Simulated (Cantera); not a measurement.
Charge: 1 mol Ti, 83 mol H₂, 280 mol N₂, 0.6 mol C₃H₈, held at 1677 °C and 750 Torr.

Equilibrium computed with Cantera from the NASA thermochemical tables; the gas is ideal and each condensed phase is pure. Candidate condensed phases: C, C₆H₆, C₇H₈, C₈H₁₈, Ti, TiC, TiN; 93 gas species. Mutual solubility and eutectic melting of coexisting phases are not modelled. TiN, TiC: taken at fixed stoichiometry. Condensed phases not in the tables: solid solutions among these carbides, nitrides and lower oxides. The numbers say what is thermodynamically allowed, not how fast it happens.

Base state: N₂ 0.764, H₂ 0.232, HCN 0.00331, H 0.000552, HNC 0.000172, C₂H₂ (acetylene) 5.41e-5, CH₄ 1.71e-5 (mole fractions); condensed: TiC(s) + TiN(s).

Task: What changes in the equilibrium state with this change: pressure from 750 Torr to 0.0975 Torr?

Result: 
```json
[
 {"species": "N₂", "before": "0.764", "after": "0.748"},
 {"species": "H₂", "before": "0.232", "after": "0.205"},
 {"species": "H", "before": "0.000552", "after": "0.0455"},
 {"species": "CH₄", "before": "1.71e-5", "after": "1.12e-9"},
 {"species": "C₂H₂ (acetylene)", "before": "5.41e-5", "after": "2.00e-5"},
 {"species": "HCN", "before": "0.00331", "after": "0.00199"},
 {"species": "HNC", "before": "0.000172", "after": "0.000103"},
 {"species": "TiC(s), mol", "before": "0.481", "after": "0.998"},
 {"species": "TiN(s), mol", "before": "0.519", "after": "0"}
]
```
TiC: taken at fixed stoichiometry.
